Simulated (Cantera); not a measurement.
A closed system holds: 1 mol SiC, 0.031 mol O2, a varied amount of N2, held at 0.0420 Torr.

These are equilibrium values from Cantera (NASA tables, ideal gas, pure condensed phases), not measurements of a reactor. Candidate condensed phases: C, Si, SiC, SiO2, Si2N2O, Si3N4; 34 gas species. N2 is the only nitrogen source here; it is nearly inert below about 1500 K, so the nitride shown seldom forms there in practice. Mutual solubility and eutectic melting of coexisting phases are not modelled. The numbers say what is thermodynamically allowed, not how fast it happens.

Task: What condenses at these points (T in °C, n(N2) in mol): (1202, 19); (1202, 10); (902, 63); (1052, 710); (1052, 390); (1652, 710); (827, 5.5); (677, 34)?

Result: 
```csv
T (°C),n(N2) in mol,condensed phases,Si condensed (%)
1202,19,SiC,96.9
1202,10,SiC,96.9
902,63,C + SiC + Si2N2O,100.0
1052,710,SiC + Si3N4,98.5
1052,390,SiC + Si2N2O + Si3N4,98.8
1652,710,C,0.0
827,5.5,C + Si2N2O + Si3N4,100.0
677,34,C + Si2N2O + Si3N4,100.0
```
